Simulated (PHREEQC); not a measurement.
PHREEQC input (ion-association model, phreeqc.dat):

```
SOLUTION 1
  temp 20
  units mol/kgw
  pH 7 charge
  N(5) 0.13
  Cu(2) 0.038
  S(6) 4.4e-05
  Na 8.8e-05
END
```

Output (species under 1e-08 mol/kgw left out):

```
Initial solution 1.

-----------------------------Solution composition------------------------------

	Elements           Molality       Moles

	Cu(2)             3.800e-02   3.800e-02
	N(5)              1.300e-01   1.300e-01
	Na                8.800e-05   8.800e-05
	S(6)              4.400e-05   4.400e-05

----------------------------Description of solution----------------------------

                                       pH  =   1.362      Charge balance
                                       pe  =   4.000
    Specific Conductance (µS/cm,  20°C)  = 22458
                        Density (g/cm³)  =   1.00587
                               Volume (L)  =   1.00464
                        Activity of water  =   0.996
                 Ionic strength (mol/kgw)  =   1.680e-01
                       Mass of water (kg)  =   1.000e+00
                 Total alkalinity (eq/kg)  =  -5.400e-02
                       Temperature (°C)  =  20.00
                  Electrical balance (eq)  =   2.370e-17
 Percent error, 100*(Cat-|An|)/(Cat+|An|)  =   0.00
                               Iterations  =   8
                                  Total H  = 1.110664e+02
                                  Total O  = 5.589639e+01

----------------------------Distribution of species----------------------------

                                               Log       Log       Log    mole V
   Species          Molality    Activity  Molality  Activity     Gamma  cm³/mol

   H+              5.398e-02   4.349e-02    -1.268    -1.362    -0.094      0.00
   H2O             5.551e+01   9.962e-01     1.744    -0.002     0.000     18.05
Cu(2)         3.800e-02
   Cu+2            3.799e-02   1.320e-02    -1.420    -1.880    -0.459    -25.80
   CuSO4           1.028e-05   1.068e-05    -4.988    -4.971     0.017     12.42
N(5)          1.300e-01
   NO3-            1.300e-01   9.251e-02    -0.886    -1.034    -0.148     29.34
Na            8.800e-05
   Na+             8.800e-05   6.673e-05    -4.056    -4.176    -0.120     -1.24
S(6)          4.400e-05
   HSO4-           2.065e-05   1.561e-05    -4.685    -4.807    -0.122     40.24
   SO4-2           1.307e-05   4.107e-06    -4.884    -5.386    -0.503     15.16
   CuSO4           1.028e-05   1.068e-05    -4.988    -4.971     0.017     12.42

------------------------------Saturation indices-------------------------------

  Phase               SI** log IAP   log K(293 K,   1 atm)

  H2(g)           -10.76    -13.85   -3.09  H2
  H2O(g)           -1.64     -0.00    1.63  H2O
  O2(g)           -63.47    -66.32   -2.85  O2

**For a gas, SI = log10(fugacity). Fugacity = pressure * phi / 1 atm.
  For ideal gases, phi = 1.
```

Precipitation was switched off in this run. Rows of some solids may be left out of the saturation table. The pe isn't typed and stays at its default of 4, so the indices of metals, sulfur and redox gases mean little.
